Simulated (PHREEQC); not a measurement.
2.8 g of hydrous ferric oxide (600 m²/g; 0.2 weak and 0.005 strong sites per Fe, Dzombak-Morel constants, diffuse double layer) in 1 kg of water with 0.001 mol/kgw of an inert sodium salt and 0.0019 mol Ag2SO4 and 0.017 mol MgCl2, at 25 °C; the pH is set by adding NaOH or the inert anion's acid. Oxygen is held at 0.21 atm. CO2 from the air is kept out. No solid was allowed to form.

All values are PHREEQC results (ion-association model, wateq4f.dat), not measurements.

Problem. Predict S sorbed (%), surface charge σ (C/m²), surface potential ψ (mV) at pH = 3, 3.5, 7.5, 8.5.

Solution. 
```json
[
 {"pH": "3", "S sorbed (%)": "98.1", "surface charge σ (C/m²)": "0.153", "surface potential ψ (mV)": "124"},
 {"pH": "3.5", "S sorbed (%)": "98.0", "surface charge σ (C/m²)": "0.148", "surface potential ψ (mV)": "123"},
 {"pH": "7.5", "S sorbed (%)": "22.7", "surface charge σ (C/m²)": "0.031", "surface potential ψ (mV)": "53"},
 {"pH": "8.5", "S sorbed (%)": "9.1", "surface charge σ (C/m²)": "0.036", "surface potential ψ (mV)": "59"}
]
```

Along this series the solution becomes supersaturated in solids that the run did not let form, among them Brucite, Cerargyrite, Ag2O. The oxide is taken as insoluble; below pH 4 it would dissolve.
